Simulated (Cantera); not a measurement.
## Gas-phase reforming

An isothermal, constant-pressure homogeneous reactor starts with 20.0 % CH4, 80.0 % H2O, at 2100 K and 1.00 bar.

Detailed kinetics in Cantera: GRI-Mech 3.0 (53 species, 325 reactions).

| t (s) | x CH4 | x H2O | x CH2 | x CH2CO | x H2O2 | x HCO |
|---|---|---|---|---|---|---|
| 0.000100 | 0.0414 | 0.668 | 3.33e-5 | 0.000250 | 2.25e-9 | 1.40e-6 |
| 0.000239 | 0.0196 | 0.623 | 2.15e-5 | 0.000242 | 2.05e-9 | 7.85e-7 |
| 0.000572 | 0.0117 | 0.566 | 1.38e-5 | 0.000171 | 1.62e-9 | 4.81e-7 |
| 0.00137 | 0.00857 | 0.499 | 7.94e-6 | 8.24e-5 | 1.04e-9 | 2.98e-7 |
| 0.00327 | 0.00471 | 0.439 | 3.32e-6 | 2.33e-5 | 6.83e-10 | 1.68e-7 |
| 0.00782 | 0.000937 | 0.409 | 5.33e-7 | 1.74e-6 | 5.41e-10 | 8.75e-8 |
| 0.0187 | 3.07e-6 | 0.406 | 1.69e-9 | 1.79e-9 | 5.55e-10 | 7.25e-8 |
| 0.0447 | 5.96e-10 | 0.406 | <1e-12 | <1e-12 | 5.57e-10 | 7.26e-8 |
| 0.107 | 5.96e-10 | 0.406 | <1e-12 | <1e-12 | 5.57e-10 | 7.26e-8 |
| 0.256 | 5.96e-10 | 0.406 | <1e-12 | <1e-12 | 5.57e-10 | 7.26e-8 |
| 0.612 | 5.96e-10 | 0.406 | <1e-12 | <1e-12 | 5.57e-10 | 7.26e-8 |
| 1.46 | 5.96e-10 | 0.406 | <1e-12 | <1e-12 | 5.57e-10 | 7.26e-8 |
| 3.50 | 5.96e-10 | 0.406 | <1e-12 | <1e-12 | 5.57e-10 | 7.26e-8 |
| 8.36 | 5.96e-10 | 0.406 | <1e-12 | <1e-12 | 5.57e-10 | 7.26e-8 |
| 20.0 | 5.96e-10 | 0.406 | <1e-12 | <1e-12 | 5.57e-10 | 7.26e-8 |
x: mole fraction; the columns are a selection and need not sum to one.

Equilibrium at this temperature and pressure: CH4 7.02e-10, H2O 0.406, CH2 <1e-12, CH2CO <1e-12, H2O2 5.57e-10, HCO 7.26e-8 (gas phase only).
